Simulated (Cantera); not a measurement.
Input (Python, Cantera):

```python
import numpy as np
import cantera as ct

gas = ct.Solution("gri30.yaml")
gas.TPX = 1375, 500000, {'C2H4': 0.03, 'O2': 0.006, 'N2': 1}
reactor = ct.IdealGasConstPressureReactor(gas, energy="off", clone=False)
net = ct.ReactorNet([reactor])
net.rtol, net.atol = 1e-08, 1e-18
show = ['C2H4', 'O2', 'C2H', 'H2', 'H2O2', 'CO2', 'OH']
times = np.geomspace(0.0001, 5, 11)

steps = ct.SolutionArray(gas, extra=["t"])
rows = []
print(f"{'t/s':>10s}{'T/K':>9s}{'P/Pa':>11s}" + "".join(f"{s:>11s}" for s in show))
for t in times:
    while net.time < t:
        t_next = net.step()
        steps.append(gas.state, t=t_next)
    rows.append([np.interp(t, steps.t, y) for y in (steps.T, steps.P, *steps(*show).X.T)])
    print(f"{t:10.3e}{rows[-1][0]:9.1f}{rows[-1][1]:11.4g}" + "".join(f"{x:11.3e}" for x in rows[-1][2:]))
rate = np.gradient(steps.T, steps.t)
print("integrator steps:", len(steps.t))
if steps.T.max() > steps.T[0] + 200:
    print(f"time of steepest temperature rise: {steps.t[rate.argmax()]:.4e} s")
gas.TPX = 1375, 500000, {'C2H4': 0.03, 'O2': 0.006, 'N2': 1}
gas.equilibrate("TP")
print(f"equilibrium (TP): T = {gas.T:.1f} K  " + "  ".join(f"{s} {gas[s].X[0]:.3e}" for s in show))
```

It prints:

```
       t/s      T/K       P/Pa       C2H4         O2        C2H         H2       H2O2        CO2         OH
 1.000e-04   1375.0      5e+05  2.335e-02  3.004e-03  2.290e-08  4.019e-03  4.533e-07  5.219e-05  2.679e-06
 2.951e-04   1375.0      5e+05  1.895e-02  1.074e-03  6.220e-09  8.120e-03  3.982e-08  1.140e-04  3.281e-07
 8.706e-04   1375.0      5e+05  1.597e-02  3.733e-04  2.261e-09  1.095e-02  5.960e-09  1.383e-04  4.752e-08
 2.569e-03   1375.0      5e+05  1.285e-02  1.052e-04  1.228e-09  1.372e-02  1.146e-09  1.483e-04  8.624e-09
 7.579e-03   1375.0      5e+05  9.271e-03  2.174e-05  7.462e-10  1.686e-02  1.785e-10  1.523e-04  2.563e-09
 2.236e-02   1375.0      5e+05  6.028e-03  3.564e-06  3.978e-10  1.982e-02  1.823e-11  1.543e-04  1.042e-09
 6.598e-02   1375.0      5e+05  3.702e-03  3.568e-07  2.611e-10  2.198e-02  1.240e-12  1.566e-04  6.169e-10
 1.947e-01   1375.0      5e+05  2.562e-03  3.713e-09  2.313e-10  2.294e-02  1.128e-14  1.618e-04  5.254e-10
 5.743e-01   1375.0      5e+05  2.418e-03  2.370e-14  2.210e-10  2.275e-02  9.393e-18  1.754e-04  4.971e-10
 1.695e+00   1375.0      5e+05  2.322e-03  1.275e-17  2.047e-10  2.205e-02  7.718e-18  2.085e-04  4.522e-10
 5.000e+00   1375.0      5e+05  2.149e-03  1.224e-17  1.828e-10  2.079e-02  5.610e-18  2.704e-04  3.855e-10
integrator steps: 1990
equilibrium (TP): T = 1375.0 K  C2H4 6.651e-04  O2 1.178e-26  C2H 3.713e-11  H2 2.539e-02  H2O2 4.589e-28  CO2 4.294e-09  OH 3.487e-15
```

Detailed kinetics in Cantera: GRI-Mech 3.0 (53 species, 325 reactions). GRI-Mech 3.0 was tuned for natural gas; its chemistry of ethylene as a main component is partial and can be far from experiment. GRI-Mech 3.0 stops at C3 and has no aromatics, soot or wall deposition, so with more carbon than oxygen in the feed, carbon stays in small species such as C2H2 where larger ones or solid carbon would form.
